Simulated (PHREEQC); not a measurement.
## Geothermal or formation water (model solution)

Model water analysis in mg/kgw, 70 °C, pH 8.79: Na 3100; K 1070; Ca 44.2; Mg 510; Cl 6700; S(6) as SO4 918; Alkalinity as HCO3 29.2; Sr 54.2; Ba 5.5.

Valence states are taken as typed.

Model: Pitzer model, pitzer.dat, run in PHREEQC.

Precipitation was switched off in this run.

Predict the activity of water, specific conductance.

activity of water 0.994; specific conductance 43800 µS/cm.

In which forms is C present?

HCO3- 69 %, MgCO3 19 %, CO3-2 13 % of the C.

Saturation is exceeded, for instance for Barite, Celestite; the values hold only as long as no solid forms. Species that the database lacks are ignored. At this temperature some constants are extrapolated from 25 °C, and those without enthalpy data are left unchanged.
